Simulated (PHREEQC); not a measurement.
A solution holds 38 mmol/kgw KH2PO4, 2.4 mmol/kgw K2HPO4 and 0.079 mmol/kgw NaCl, at 25 °C. It is in equilibrium with CO2 at log p = 0 (atm). Otherwise closed; pH follows from the charge balance.

The numbers come from PHREEQC with the ion-association model, wateq4f.dat.

| quantity | before | after |
|---|---|---|
| pH | 5.04 | 5.13 |
| ionic strength (mol/kgw) | 0.0433 | 0.0126 |
| CO2 (mol/kgw) | 0.0337 | 0.0340 |
| HCO3- (mol/kgw) | 0.00197 | 0.00230 |
| HPO4-2 (mol/kgw) | 0.000468 | 0.000117 |
| H3PO4 (mol/kgw) | 4.46e-5 | 9.54e-6 |

Question: Which change was made?
A. K2HPO4 left out
B. KH2PO4 from 0.038 to 0.0076 mol/kgw
C. temperature from 25 to 55 °C
D. temperature from 25 to 85 °C
E. NaCl replaced by HCl at the same molality

Answer: B, KH2PO4 from 0.038 to 0.0076 mol/kgw

This is a speciation only: nothing precipitates in the calculation. H3PO4, which wateq4f.dat lacks, is added to it with the constant of phreeqc.dat.
